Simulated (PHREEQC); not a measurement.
Part of a PHREEQC output (ion-association model, phreeqc.dat) (species under 1e-09 mol/kgw left out):

```
Initial solution 1.

-----------------------------Solution composition------------------------------

	Elements           Molality       Moles

	Ca                1.417e-03   1.417e-03
	Cl                1.819e-03   1.819e-03
	K                 5.294e-05   5.294e-05
	Mg                2.513e-03   2.513e-03
	Na                8.917e-03   8.917e-03
	S(6)              1.353e-02   1.353e-02
	Zn                1.072e-04   1.072e-04

----------------------------Description of solution----------------------------

                                       pH  =   2.220
                                       pe  =  12.600
    Specific Conductance (µS/cm,  20°C)  = 3724
                        Density (g/cm³)  =   0.99968
                               Volume (L)  =   1.00202
                        Activity of water  =   0.999
                 Ionic strength (mol/kgw)  =   3.395e-02
                       Mass of water (kg)  =   1.000e+00
                 Total alkalinity (eq/kg)  =  -9.865e-03
                       Temperature (°C)  =  20.00
                  Electrical balance (eq)  =  -1.974e-03
 Percent error, 100*(Cat-|An|)/(Cat+|An|)  =  -4.46
                               Iterations  =   5
                                  Total H  = 1.110223e+02
                                  Total O  = 5.556035e+01

----------------------------Distribution of species----------------------------

                                               Log       Log       Log    mole V
   Species          Molality    Activity  Molality  Activity     Gamma  cm³/mol

   H+              6.924e-03   6.026e-03    -2.160    -2.220    -0.060      0.00
   H2O             5.551e+01   9.994e-01     1.744    -0.000     0.000     18.05
Ca            1.417e-03
   Ca+2            9.872e-04   5.173e-04    -3.006    -3.286    -0.281    -17.79
   CaSO4           4.117e-04   4.150e-04    -3.385    -3.382     0.003      7.30
   CaHSO4+         1.818e-05   1.534e-05    -4.740    -4.814    -0.074     (0)
Cl            1.819e-03
   Cl-             1.819e-03   1.528e-03    -2.740    -2.816    -0.076     18.04
   ZnCl+           1.365e-07   1.148e-07    -6.865    -6.940    -0.075    -19.19
K             5.294e-05
   K+              5.141e-05   4.312e-05    -4.289    -4.365    -0.076      8.96
   KSO4-           1.528e-06   1.299e-06    -5.816    -5.886    -0.070     34.10
Mg            2.513e-03
   Mg+2            1.664e-03   8.876e-04    -2.779    -3.052    -0.273    -21.23
   MgSO4           8.488e-04   8.555e-04    -3.071    -3.068     0.003      5.63
Na            8.917e-03
   Na+             8.719e-03   7.388e-03    -2.060    -2.131    -0.072     -1.54
   NaSO4-          1.975e-04   1.680e-04    -3.704    -3.775    -0.070     15.19
S(6)          1.353e-02
   SO4-2           9.090e-03   4.687e-03    -2.041    -2.329    -0.288     14.35
   HSO4-           2.923e-03   2.467e-03    -2.534    -2.608    -0.074     40.04
   MgSO4           8.488e-04   8.555e-04    -3.071    -3.068     0.003      5.63
   CaSO4           4.117e-04   4.150e-04    -3.385    -3.382     0.003      7.30
   NaSO4-          1.975e-04   1.680e-04    -3.704    -3.775    -0.070     15.19
   ZnSO4           3.664e-05   3.693e-05    -4.436    -4.433     0.003     22.58
   CaHSO4+         1.818e-05   1.534e-05    -4.740    -4.814    -0.074     (0)
   Zn(SO4)2-2      2.880e-06   1.463e-06    -5.541    -5.835    -0.294    -16.82
   KSO4-           1.528e-06   1.299e-06    -5.816    -5.886    -0.070     34.10
Zn            1.072e-04
   Zn+2            6.758e-05   3.495e-05    -4.170    -4.457    -0.286    -24.61
   ZnSO4           3.664e-05   3.693e-05    -4.436    -4.433     0.003     22.58
   Zn(SO4)2-2      2.880e-06   1.463e-06    -5.541    -5.835    -0.294    -16.82
   ZnCl+           1.365e-07   1.148e-07    -6.865    -6.940    -0.075    -19.19

------------------------------Saturation indices-------------------------------

  Phase               SI** log IAP   log K(293 K,   1 atm)

  Gypsum           -1.03     -5.62   -4.58  CaSO4:2H2O
  H2(g)           -29.68    -32.77   -3.09  H2
  H2O(g)           -1.63     -0.00    1.63  H2O
  Halite           -6.51     -4.95    1.57  NaCl
  O2(g)           -25.63    -28.49   -2.85  O2
  Sylvite          -8.06     -7.18    0.87  KCl
  Zn(OH)2(e)      -11.52     -0.02   11.50  Zn(OH)2

**For a gas, SI = log10(fugacity). Fugacity = pressure * phi / 1 atm.
  For ideal gases, phi = 1.
```

Problem. What share of the Na does its main species hold, and what mean charge does dissolved Na carry?

Solution. Na+ holds 98 % of the Na; over all its species the charge per Na is 0.96.

Precipitation was switched off in this run. Rows of some solids may be left out of the saturation table.
